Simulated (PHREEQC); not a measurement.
Part of a PHREEQC output (ion-association model, phreeqc.dat) (species under 1e-09 mol/kgw left out):

```
Initial solution 1.

-----------------------------Solution composition------------------------------

	Elements           Molality       Moles

	C(4)              2.100e-02   2.100e-02
	Cl                1.200e-01   1.200e-01
	K                 1.670e-01   1.670e-01

----------------------------Description of solution----------------------------

                                       pH  =  11.436      Charge balance
                                       pe  =   4.000
    Specific Conductance (µS/cm,  30°C)  = 22001
                        Density (g/cm³)  =   1.00399
                               Volume (L)  =   1.00812
                        Activity of water  =   0.995
                 Ionic strength (mol/kgw)  =   1.874e-01
                       Mass of water (kg)  =   1.000e+00
                 Total alkalinity (eq/kg)  =   4.700e-02
                       Total CO2 (mol/kg)  =   2.100e-02
                       Temperature (°C)  =  30.00
                  Electrical balance (eq)  =   2.949e-17
 Percent error, 100*(Cat-|An|)/(Cat+|An|)  =   0.00
                               Iterations  =   9
                                  Total H  = 1.110186e+02
                                  Total O  = 5.557482e+01

----------------------------Distribution of species----------------------------

                                               Log       Log       Log    mole V
   Species          Molality    Activity  Molality  Activity     Gamma  cm³/mol

   OH-             5.608e-03   3.983e-03    -2.251    -2.400    -0.149     -3.35
   H2O             5.551e+01   9.947e-01     1.744    -0.002     0.000     18.09
C(4)          2.100e-02
   CO3-2           2.039e-02   6.398e-03    -1.691    -2.194    -0.503     -3.36
   HCO3-           6.081e-04   4.551e-04    -3.216    -3.342    -0.126     25.81
   CO2             3.420e-09   3.571e-09    -8.466    -8.447     0.019     34.68
Cl            1.200e-01
   Cl-             1.200e-01   8.622e-02    -0.921    -1.064    -0.144     18.57
K             1.670e-01
   K+              1.670e-01   1.194e-01    -0.777    -0.923    -0.146      9.49

------------------------------Saturation indices-------------------------------

  Phase               SI** log IAP   log K(303 K,   1 atm)

  CO2(g)           -6.92     -8.45   -1.52  CO2
  H2(g)           -30.93    -34.04   -3.11  H2
  H2O(g)           -1.38     -0.00    1.38  H2O
  O2(g)           -19.79    -22.71   -2.93  O2
  Sylvite          -2.91     -1.99    0.92  KCl

**For a gas, SI = log10(fugacity). Fugacity = pressure * phi / 1 atm.
  For ideal gases, phi = 1.
```

Q: What share of the C does its main species hold, and what mean charge does dissolved C carry?

A: CO3-2 holds 97 % of the C; over all its species the charge per C is -1.97.

This is a speciation only: nothing precipitates in the calculation. Complexes and solids missing from the database can't appear. Rows of some solids may be left out of the saturation table. The pe isn't typed and stays at its default of 4, so the indices of metals, sulfur and redox gases mean little.
